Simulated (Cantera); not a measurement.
What does this Cantera script print?

```python
import numpy as np
import cantera as ct

gas = ct.Solution("gri30.yaml")
gas.TP = 300, 100000
flame = ct.CounterflowDiffusionFlame(gas, width=0.02)
flame.fuel_inlet.X, flame.fuel_inlet.T = {'C2H6': 1}, 498
flame.oxidizer_inlet.X, flame.oxidizer_inlet.T = {'O2': 0.19, 'N2': 0.81}, 675
flame.set_refine_criteria(ratio=3, slope=0.12, curve=0.24, prune=0.03)
show = ['OH', 'H', 'NO', 'CO', 'C2H2']

rows = []
print(f"{'mdot':>8s}{'a_max':>10s}{'a_mean':>10s}{'Tmax/K':>9s}" + "".join(f"{s:>11s}" for s in show) + "   (peak mole fractions)")
for i, mdot in enumerate([0.25, 0.34, 0.46, 0.62, 0.85, 1.1, 1.6]):  # kg/m2/s on the oxidiser side
    flame.oxidizer_inlet.mdot, flame.fuel_inlet.mdot = mdot, 0.97 * mdot
    flame.solve(loglevel=0, auto=(i == 0))
    if flame.T.max() < max(498, 675) + 100:
        print(f"{mdot:8.3g}  no burning solution found from the previous one")
        break
    dT = np.abs(np.gradient(flame.T, flame.grid))
    rows.append([flame.strain_rate("max"), flame.strain_rate("mean"), flame.T.max(),
                 *(flame.X[gas.species_index(s)].max() for s in show), max(dT[0], dT[-1]) / dT.max()])
    print(f"{mdot:8.3g}{rows[-1][0]:10.1f}{rows[-1][1]:10.1f}{rows[-1][2]:9.1f}" + "".join(f"{x:11.3e}" for x in rows[-1][3:-1]))
```

It prints:

```
    mdot     a_max    a_mean   Tmax/K         OH          H         NO         CO       C2H2   (peak mole fractions)
    0.25     230.0      41.1   2097.1  7.873e-03  4.796e-03  2.751e-04  6.109e-02  4.152e-02
    0.34     304.9      55.9   2077.9  7.858e-03  5.086e-03  2.585e-04  6.075e-02  3.989e-02
    0.46     402.8      75.6   2061.2  7.840e-03  5.386e-03  2.419e-04  6.056e-02  3.829e-02
    0.62     529.6     101.9   2045.5  7.810e-03  5.692e-03  2.244e-04  6.059e-02  3.671e-02
    0.85     706.2     139.7   2026.8  7.699e-03  5.975e-03  2.026e-04  6.059e-02  3.485e-02
     1.1     893.5     180.7   2010.5  7.566e-03  6.172e-03  1.830e-04  6.067e-02  3.319e-02
     1.6    1255.0     262.9   1983.8  7.263e-03  6.382e-03  1.514e-04  6.112e-02  3.044e-02
```

Cantera simulation using GRI-Mech 3.0 (53 species, 325 reactions); the numbers are that mechanism's predictions, not measurements. GRI-Mech 3.0 has no aromatics or soot, which form on the fuel side of real flames. The maximum strain rate includes the flame's own expansion and is several times the mean.
